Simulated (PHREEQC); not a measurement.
Part of a PHREEQC output (ion-association model, wateq4f.dat) (species under 1e-09 mol/kgw left out):

```
Initial solution 1.

-----------------------------Solution composition------------------------------

	Elements           Molality       Moles

	Cl                4.400e-02   4.400e-02
	F                 7.000e-04   7.000e-04
	Li                4.400e-02   4.400e-02
	Na                4.370e-02   4.370e-02
	S(6)              4.300e-02   4.300e-02

----------------------------Description of solution----------------------------

                                       pH  =   1.710      Charge balance
                                       pe  =   4.000
                        Activity of water  =   0.997
                 Ionic strength (mol/kgw)  =   1.303e-01
                       Mass of water (kg)  =   1.000e+00
                 Total alkalinity (eq/kg)  =  -4.300e-02
                       Temperature (°C)  =  25.00
                  Electrical balance (eq)  =  -2.082e-17
 Percent error, 100*(Cat-|An|)/(Cat+|An|)  =  -0.00
                               Iterations  =  10
                                  Total H  = 1.110554e+02
                                  Total O  = 5.567822e+01

----------------------------Distribution of species----------------------------

                                               Log       Log       Log    mole V
   Species          Molality    Activity  Molality  Activity     Gamma  cm³/mol

   H+              2.392e-02   1.948e-02    -1.621    -1.710    -0.089      0.00
   H2O             5.551e+01   9.967e-01     1.744    -0.001     0.000     18.07
Cl            4.400e-02
   Cl-             4.400e-02   3.276e-02    -1.357    -1.485    -0.128     (0)
F             7.000e-04
   HF              6.654e-04   6.856e-04    -3.177    -3.164     0.013     (0)
   F-              3.166e-05   2.347e-05    -4.499    -4.630    -0.130     (0)
   H2F2            1.189e-06   1.225e-06    -5.925    -5.912     0.013     (0)
   NaF             4.238e-07   4.367e-07    -6.373    -6.360     0.013     (0)
   HF2-            8.330e-08   6.173e-08    -7.079    -7.209    -0.130     (0)
Li            4.400e-02
   Li+             4.260e-02   3.326e-02    -1.371    -1.478    -0.108     (0)
   LiSO4-          1.397e-03   1.070e-03    -2.855    -2.970    -0.116     (0)
Na            4.370e-02
   Na+             4.215e-02   3.234e-02    -1.375    -1.490    -0.115     (0)
   NaSO4-          1.548e-03   1.195e-03    -2.810    -2.923    -0.112     (0)
   NaF             4.238e-07   4.367e-07    -6.373    -6.360     0.013     (0)
S(6)          4.300e-02
   SO4-2           2.164e-02   7.374e-03    -1.665    -2.132    -0.468     (0)
   HSO4-           1.842e-02   1.397e-02    -1.735    -1.855    -0.120     (0)
   NaSO4-          1.548e-03   1.195e-03    -2.810    -2.923    -0.112     (0)
   LiSO4-          1.397e-03   1.070e-03    -2.855    -2.970    -0.116     (0)

------------------------------Saturation indices-------------------------------

  Phase               SI** log IAP   log K(298 K,   1 atm)

  H2(g)           -11.42    -14.57   -3.15  H2
  H2O(g)           -1.51     -0.00    1.51  H2O
  Halite           -4.56     -2.97    1.58  NaCl
  Mirabilite       -4.01     -5.13   -1.11  Na2SO4:10H2O
  O2(g)           -60.35    -63.24   -2.89  O2
  Thenardite       -4.93     -5.11   -0.18  Na2SO4

**For a gas, SI = log10(fugacity). Fugacity = pressure * phi / 1 atm.
  For ideal gases, phi = 1.
```

Q: What share of the F does its main species hold, and what mean charge does dissolved F carry?

A: HF holds 95 % of the F; over all its species the charge per F is -0.05.

Precipitation was switched off in this run. Species that the database lacks are ignored. Rows of some solids may be left out of the saturation table. The pe isn't typed and stays at its default of 4, so the indices of metals, sulfur and redox gases mean little.
